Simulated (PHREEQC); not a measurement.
**Metal-bearing waste water (model solution)**

Consider water at 25 °C with 0.042 mol/kgw FeSO4, 0.0021 mol/kgw CaCl2 and 0.0011 mol/kgw HCl. It is in equilibrium with CO2 at log p = -3.4 (atm). Otherwise closed; pH follows from the charge balance.

Computed with PHREEQC (ion-association model, phreeqc.dat).

Problem. Give the saturation index SI = log(IAP/K) of Gypsum (CaSO4:2H2O), Melanterite (FeSO4:7H2O), Siderite (FeCO3), before anything precipitates. Which could form?

Solution. Gypsum -0.76; Melanterite -1.83; Siderite -5.94. All of them are undersaturated. (pH 3.35.)
